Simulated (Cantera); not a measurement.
An isothermal, constant-pressure homogeneous reactor starts with C₂H₄ : O₂ : N₂ = 0.03 : 0.0021 : 1 (molar parts), at 1298 K and 2.50 bar. Integrator tolerance rtol = 1e-08.

Detailed kinetics in Cantera: GRI-Mech 3.0 (53 species, 325 reactions). GRI-Mech 3.0 was tuned for natural gas; its chemistry of ethylene as a main component is partial and can be far from experiment. GRI-Mech 3.0 stops at C3 and has no aromatics, soot or wall deposition, so with more carbon than oxygen in the feed, carbon stays in small species such as C2H2 where larger ones or solid carbon would form.

Task: What does this change do: C2H4 0.03 to 0.19 parts?

Result: 
```json
[
 {"quantity": "x(C₂H₄) at 6.00 s", "before": "0.00335 (gas-phase equilibrium 0.000970)", "after": "0.0324 (gas-phase equilibrium 0.0183)"},
 {"quantity": "x(O₂) at 6.00 s", "before": "<1e-12 (gas-phase equilibrium <1e-12)", "after": "<1e-12 (gas-phase equilibrium <1e-12)"},
 {"quantity": "x(CO₂) at 6.00 s", "before": "3.32e-5 (gas-phase equilibrium 2.70e-10)", "after": "5.80e-6 (gas-phase equilibrium 9.12e-11)"},
 {"quantity": "x(CH₂) at 6.00 s", "before": "4.40e-12 (gas-phase equilibrium 1.69e-12)", "after": "1.44e-11 (gas-phase equilibrium 7.35e-12)"},
 {"quantity": "x(CO) at 6.00 s", "before": "0.00341 (gas-phase equilibrium 0.00397)", "after": "0.00307 (gas-phase equilibrium 0.00327)"},
 {"quantity": "x(C₂H) at 6.00 s", "before": "9.05e-11 (gas-phase equilibrium 1.39e-11)", "after": "2.05e-10 (gas-phase equilibrium 8.23e-11)"}
]
```
